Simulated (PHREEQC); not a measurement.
PHREEQC input (ion-association model, phreeqc.dat):

```
SOLUTION 1
  temp 25
  units mol/kgw
  pH 7 charge
  Cl 0.0011031
  Li 3.1e-06
  S(6) 6.9e-06
  Mg 6.9e-06
END
```

Output (species under 1e-08 mol/kgw left out):

```
Initial solution 1.

-----------------------------Solution composition------------------------------

	Elements           Molality       Moles

	Cl                1.103e-03   1.103e-03
	Li                3.100e-06   3.100e-06
	Mg                6.900e-06   6.900e-06
	S(6)              6.900e-06   6.900e-06

----------------------------Description of solution----------------------------

                                       pH  =   2.974      Charge balance
                                       pe  =   4.000
    Specific Conductance (µS/cm,  25°C)  = 458
                        Density (g/cm³)  =   0.99706
                               Volume (L)  =   1.00299
                        Activity of water  =   1.000
                 Ionic strength (mol/kgw)  =   1.130e-03
                       Mass of water (kg)  =   1.000e+00
                 Total alkalinity (eq/kg)  =  -1.100e-03
                       Temperature (°C)  =  25.00
                  Electrical balance (eq)  =   1.885e-12
 Percent error, 100*(Cat-|An|)/(Cat+|An|)  =   0.00
                               Iterations  =   5
                                  Total H  = 1.110135e+02
                                  Total O  = 5.550624e+01

----------------------------Distribution of species----------------------------

                                               Log       Log       Log    mole V
   Species          Molality    Activity  Molality  Activity     Gamma  cm³/mol

   H+              1.099e-03   1.061e-03    -2.959    -2.974    -0.016      0.00
   H2O             5.551e+01   1.000e+00     1.744    -0.000     0.000     18.07
Cl            1.103e-03
   Cl-             1.103e-03   1.062e-03    -2.957    -2.974    -0.016     18.08
Li            3.100e-06
   Li+             3.100e-06   2.987e-06    -5.509    -5.525    -0.016     -1.41
Mg            6.900e-06
   Mg+2            6.892e-06   5.942e-06    -5.162    -5.226    -0.064    -21.82
S(6)          6.900e-06
   SO4-2           6.311e-06   5.433e-06    -5.200    -5.265    -0.065     14.52
   HSO4-           5.818e-07   5.603e-07    -6.235    -6.252    -0.016     40.28

------------------------------Saturation indices-------------------------------

  Phase               SI** log IAP   log K(298 K,   1 atm)

  H2(g)           -14.00    -17.10   -3.10  H2
  H2O(g)           -1.50     -0.00    1.50  H2O
  O2(g)           -55.29    -58.18   -2.89  O2

**For a gas, SI = log10(fugacity). Fugacity = pressure * phi / 1 atm.
  For ideal gases, phi = 1.
```

This is a speciation only: nothing precipitates in the calculation. Complexes and solids missing from the database can't appear. Rows of some solids may be left out of the saturation table. The pe isn't typed and stays at its default of 4, so the indices of metals, sulfur and redox gases mean little.
